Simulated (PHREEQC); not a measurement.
PHREEQC input (ion-association model, wateq4f.dat):

```
SOLUTION 1
  temp 25
  units mol/kgw
  pH 7 charge
  F 0.0077
  Ag 0.0077
  N(5) 0.0099034
  Na 0.0098
  Cu(2) 5.17e-05
END
```

Output (species under 1e-08 mol/kgw left out):

```
Initial solution 1.

-----------------------------Solution composition------------------------------

	Elements           Molality       Moles

	Ag                7.700e-03   7.700e-03
	Cu(2)             5.170e-05   5.170e-05
	F                 7.700e-03   7.700e-03
	N(5)              9.903e-03   9.903e-03
	Na                9.800e-03   9.800e-03

----------------------------Description of solution----------------------------

                                       pH  =   6.301      Charge balance
                                       pe  =   4.000
                        Activity of water  =   0.999
                 Ionic strength (mol/kgw)  =   1.748e-02
                       Mass of water (kg)  =   1.000e+00
                 Total alkalinity (eq/kg)  =   4.980e-18
                       Temperature (°C)  =  25.00
                  Electrical balance (eq)  =   7.123e-18
 Percent error, 100*(Cat-|An|)/(Cat+|An|)  =   0.00
                               Iterations  =   6
                                  Total H  = 1.110124e+02
                                  Total O  = 5.553593e+01

----------------------------Distribution of species----------------------------

                                               Log       Log       Log    mole V
   Species          Molality    Activity  Molality  Activity     Gamma  cm³/mol

   H+              5.589e-07   4.999e-07    -6.253    -6.301    -0.048      0.00
   OH-             2.290e-08   2.001e-08    -7.640    -7.699    -0.059     (0)
   H2O             5.551e+01   9.994e-01     1.744    -0.000     0.000     18.07
Ag            7.700e-03
   Ag+             7.571e-03   6.641e-03    -2.121    -2.178    -0.057     (0)
   AgF             1.001e-04   1.005e-04    -4.000    -3.998     0.002     (0)
   AgNO3           2.920e-05   2.932e-05    -4.535    -4.533     0.002     (0)
   AgOH            1.322e-08   1.328e-08    -7.879    -7.877     0.002     (0)
Cu(2)         5.170e-05
   Cu+2            4.463e-05   2.727e-05    -4.350    -4.564    -0.214     (0)
   CuF+            3.737e-06   3.278e-06    -5.428    -5.484    -0.057     (0)
   Cu(OH)2         2.268e-06   2.278e-06    -5.644    -5.643     0.002     (0)
   CuOH+           6.223e-07   5.452e-07    -6.206    -6.263    -0.057     (0)
   Cu2(OH)2+2      2.197e-07   1.301e-07    -6.658    -6.886    -0.228     (0)
F             7.700e-03
   F-              7.558e-03   6.605e-03    -2.122    -2.180    -0.059     (0)
   AgF             1.001e-04   1.005e-04    -4.000    -3.998     0.002     (0)
   NaF             3.249e-05   3.262e-05    -4.488    -4.486     0.002     (0)
   HF              4.932e-06   4.952e-06    -5.307    -5.305     0.002     (0)
   CuF+            3.737e-06   3.278e-06    -5.428    -5.484    -0.057     (0)
   HF2-            1.436e-07   1.255e-07    -6.843    -6.901    -0.059     (0)
N(5)          9.903e-03
   NO3-            9.874e-03   8.607e-03    -2.005    -2.065    -0.060     (0)
   AgNO3           2.920e-05   2.932e-05    -4.535    -4.533     0.002     (0)
Na            9.800e-03
   Na+             9.768e-03   8.583e-03    -2.010    -2.066    -0.056     (0)
   NaF             3.249e-05   3.262e-05    -4.488    -4.486     0.002     (0)

------------------------------Saturation indices-------------------------------

  Phase               SI** log IAP   log K(298 K,   1 atm)

  Ag2O             -4.33      8.25   12.58  Ag2O
  AgF:4H2O         -4.91     -4.36    0.55  AgF:4H2O
  AgMetal           7.33     -6.18  -13.51  Ag
  Cu(OH)2          -0.60      8.04    8.64  Cu(OH)2
  Cu2(OH)3NO3      -1.53      7.71    9.24  Cu2(OH)3NO3
  CuF2             -8.30     -8.92   -0.62  CuF2
  CuF2:2H2O        -4.38     -8.93   -4.55  CuF2:2H2O
  H2(g)           -20.60    -23.75   -3.15  H2
  H2O(g)           -1.51     -0.00    1.51  H2O
  O2(g)           -41.98    -44.88   -2.89  O2
  Tenorite          0.42      8.04    7.62  CuO

**For a gas, SI = log10(fugacity). Fugacity = pressure * phi / 1 atm.
  For ideal gases, phi = 1.
```

No solid was allowed to form. Saturation is exceeded, for instance for Tenorite (slow to form); the values hold only as long as no solid forms. Rows of some solids may be left out of the saturation table. The pe isn't typed and stays at its default of 4, so the indices of metals, sulfur and redox gases mean little.
